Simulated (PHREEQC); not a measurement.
Part of a PHREEQC output (ion-association model, wateq4f.dat) (species under 1e-09 mol/kgw left out):

```
Initial solution 1.

-----------------------------Solution composition------------------------------

	Elements           Molality       Moles

	Cl                7.800e-02   7.800e-02
	Cu(2)             4.300e-03   4.300e-03
	Fe(3)             2.600e-02   2.600e-02
	S(6)              4.300e-03   4.300e-03

----------------------------Description of solution----------------------------

                                       pH  =   2.035      Charge balance
                                       pe  =   4.000
                        Activity of water  =   0.998
                 Ionic strength (mol/kgw)  =   1.186e-01
                       Mass of water (kg)  =   1.000e+00
                 Total alkalinity (eq/kg)  =  -5.200e-02
                       Temperature (°C)  =  51.00
                  Electrical balance (eq)  =  -1.038e-10
 Percent error, 100*(Cat-|An|)/(Cat+|An|)  =  -0.00
                               Iterations  =  13
                                  Total H  = 1.110364e+02
                                  Total O  = 5.553538e+01

----------------------------Distribution of species----------------------------

                                               Log       Log       Log    mole V
   Species          Molality    Activity  Molality  Activity     Gamma  cm³/mol

   H+              1.136e-02   9.218e-03    -1.945    -2.035    -0.091      0.00
   H2O             5.551e+01   9.981e-01     1.744    -0.001     0.000     18.24
Cl            7.800e-02
   Cl-             7.007e-02   5.196e-02    -1.154    -1.284    -0.130     (0)
   FeCl+2          6.490e-03   2.204e-03    -2.188    -2.657    -0.469     (0)
   CuCl+           7.632e-04   5.704e-04    -3.117    -3.244    -0.126     (0)
   FeCl2+          3.146e-04   2.397e-04    -3.502    -3.620    -0.118     (0)
   CuCl2           2.006e-05   2.061e-05    -4.698    -4.686     0.012     (0)
   FeCl3           1.212e-06   1.246e-06    -5.917    -5.905     0.012     (0)
   CuCl3-          7.769e-09   5.806e-09    -8.110    -8.236    -0.126     (0)
Cu(2)         4.300e-03
   Cu+2            3.460e-03   1.265e-03    -2.461    -2.898    -0.437     (0)
   CuCl+           7.632e-04   5.704e-04    -3.117    -3.244    -0.126     (0)
   CuSO4           5.624e-05   5.780e-05    -4.250    -4.238     0.012     (0)
   CuCl2           2.006e-05   2.061e-05    -4.698    -4.686     0.012     (0)
   CuCl3-          7.769e-09   5.806e-09    -8.110    -8.236    -0.126     (0)
   CuOH+           1.832e-09   1.369e-09    -8.737    -8.864    -0.126     (0)
Fe(3)         2.600e-02
   FeCl+2          6.490e-03   2.204e-03    -2.188    -2.657    -0.469     (0)
   FeOH+2          5.537e-03   1.880e-03    -2.257    -2.726    -0.469     (0)
   Fe+3            4.320e-03   6.581e-04    -2.365    -3.182    -0.817     (0)
   FeSO4+          3.046e-03   2.325e-03    -2.516    -2.634    -0.117     (0)
   Fe2(OH)2+4      2.753e-03   3.543e-05    -2.560    -4.451    -1.890     (0)
   FeCl2+          3.146e-04   2.397e-04    -3.502    -3.620    -0.118     (0)
   Fe(OH)2+        2.171e-04   1.670e-04    -3.663    -3.777    -0.114     (0)
   FeHSO4+2        1.867e-04   6.287e-05    -3.729    -4.202    -0.473     (0)
   Fe3(OH)4+5      1.224e-04   1.361e-07    -3.912    -6.866    -2.954     (0)
   Fe(SO4)2-       1.391e-05   1.060e-05    -4.857    -4.975    -0.118     (0)
   FeCl3           1.212e-06   1.246e-06    -5.917    -5.905     0.012     (0)
   Fe(OH)3         6.428e-09   6.606e-09    -8.192    -8.180     0.012     (0)
S(6)          4.300e-03
   FeSO4+          3.046e-03   2.325e-03    -2.516    -2.634    -0.117     (0)
   SO4-2           5.650e-04   1.898e-04    -3.248    -3.722    -0.474     (0)
   HSO4-           4.187e-04   3.164e-04    -3.378    -3.500    -0.122     (0)
   FeHSO4+2        1.867e-04   6.287e-05    -3.729    -4.202    -0.473     (0)
   CuSO4           5.624e-05   5.780e-05    -4.250    -4.238     0.012     (0)
   Fe(SO4)2-       1.391e-05   1.060e-05    -4.857    -4.975    -0.118     (0)

------------------------------Saturation indices-------------------------------

  Phase               SI** log IAP   log K(324 K,   1 atm)

  Antlerite       -12.57     -4.28    8.29  Cu3(OH)4SO4
  Atacamite        -7.22     -0.98    6.24  Cu2(OH)3Cl
  Brochantite     -18.45     -3.11   15.34  Cu4(OH)6SO4
  Chalcanthite     -4.07     -6.62   -2.56  CuSO4:5H2O
  Cu(OH)2          -6.57      1.17    7.74  Cu(OH)2
  CuOCuSO4        -14.89     -5.45    9.44  CuO:CuSO4
  CuSO4            -8.56     -6.62    1.94  CuSO4
  Fe(OH)2.7Cl.3     4.97      1.93   -3.04  Fe(OH)2.7Cl0.3
  Fe(OH)3(a)       -1.97      2.92    4.89  Fe(OH)3
  Goethite          4.77      2.92   -1.85  FeOOH
  H2(g)           -12.07    -15.32   -3.25  H2
  H2O(g)           -0.89     -0.00    0.89  H2O
  Hematite         11.67      5.85   -5.82  Fe2O3
  JarositeH         1.81     -6.82   -8.63  (H3O)Fe3(SO4)2(OH)6
  Langite         -17.57     -3.11   14.46  Cu4(OH)6SO4:H2O
  Maghemite        -0.54      5.85    6.39  Fe2O3
  Melanothallite   -8.47     -5.47    3.01  CuCl2
  O2(g)           -50.98    -54.02   -3.03  O2
  Tenorite         -5.55      1.17    6.72  CuO

**For a gas, SI = log10(fugacity). Fugacity = pressure * phi / 1 atm.
  For ideal gases, phi = 1.
```

Problem. What share of the Cl does its main species hold, and what mean charge does dissolved Cl carry?

Solution. Cl- holds 90 % of the Cl; over all its species the charge per Cl is -0.72.

This is a speciation only: nothing precipitates in the calculation. The solution is supersaturated, for example in Hematite (slow to form), Goethite (slow to form), so a real one may precipitate; this is no full list. Complexes and solids missing from the database can't appear. At this temperature some constants are extrapolated from 25 °C, and those without enthalpy data are left unchanged. Rows of some solids may be left out of the saturation table. The pe isn't typed and stays at its default of 4, so the indices of metals, sulfur and redox gases mean little. Solids whose constants lack an enthalpy keep their 25 °C log K in the table.
